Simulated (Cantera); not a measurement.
A perfectly stirred reactor is fed with 2.32 % C2H4, 11.8 % O2, 85.9 % N2, at 4.70 bar; it is adiabatic with a 375 K inlet, and is followed from long to short residence time, starting on the burning branch (τ in s: 0.086, 0.038, 0.017, 0.0074, 0.0033, 0.0015, 0.00064, 0.00029, 0.00013, 5.6e-05).

Detailed kinetics in Cantera: GRI-Mech 3.0 (53 species, 325 reactions). GRI-Mech 3.0 was tuned for natural gas; its chemistry of ethylene as a main component is partial and can be far from experiment.

### Question
Predict: blow-out, bracketed by the residence times tried; x(C2H4) at τ = 86.0 ms; x(O2) at τ = 86.0 ms; x(C2H6) at τ = 86.0 ms; x(C2H2) at τ = 86.0 ms; x(CH2) at τ = 86.0 ms; x(C2H4) at τ = 1.50 ms; x(O2) at τ = 1.50 ms.

### Answer
```json
{
  "blow_out_bracketed_by_the_residence_times_tried": "burning at 38.0 ms, out at 17.0 ms",
  "x(C2H4) at τ = 86.0 ms": "6.20e-5",
  "x(O2) at τ = 86.0 ms": "0.0491",
  "x(C2H6) at τ = 86.0 ms": "2.52e-8",
  "x(C2H2) at τ = 86.0 ms": "3.03e-6",
  "x(CH2) at τ = 86.0 ms": "1.78e-9",
  "x(C2H4) at τ = 1.50 ms": "0.0232",
  "x(O2) at τ = 1.50 ms": "0.118"
}
```
